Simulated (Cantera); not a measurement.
An isothermal, constant-pressure homogeneous reactor starts with CH4 : H2O = 1 : 0.92 (molar parts), at 1300 K and 500000 Pa. Integrator tolerance rtol = 1e-08.

Computed with Cantera and GRI-Mech 3.0 (53 species, 325 reactions).

### Question
What does this change do: CH4 1 to 4.1 parts?

### Answer
```tsv
quantity	before	after
x(CH4) at 20.0 s	0.365 (gas-phase equilibrium 0.0283)	0.576 (gas-phase equilibrium 0.444)
x(H2O) at 20.0 s	0.432 (gas-phase equilibrium 0.00566)	0.162 (gas-phase equilibrium 3.74e-5)
x(H2) at 20.0 s	0.144 (gas-phase equilibrium 0.725)	0.182 (gas-phase equilibrium 0.415)
x(H2O2) at 20.0 s	<1e-12 (gas-phase equilibrium <1e-12)	<1e-12 (gas-phase equilibrium <1e-12)
x(CH2O) at 20.0 s	3.66e-7 (gas-phase equilibrium 4.08e-7)	1.12e-7 (gas-phase equilibrium 1.29e-7)
x(H) at 20.0 s	1.89e-7 (gas-phase equilibrium 4.24e-7)	2.12e-7 (gas-phase equilibrium 3.21e-7)
x(O2) at 20.0 s	<1e-12 (gas-phase equilibrium <1e-12)	<1e-12 (gas-phase equilibrium <1e-12)
```
GRI-Mech 3.0 stops at C3 and has no aromatics, soot or wall deposition, so with more carbon than oxygen in the feed, carbon stays in small species such as C2H2 where larger ones or solid carbon would form.
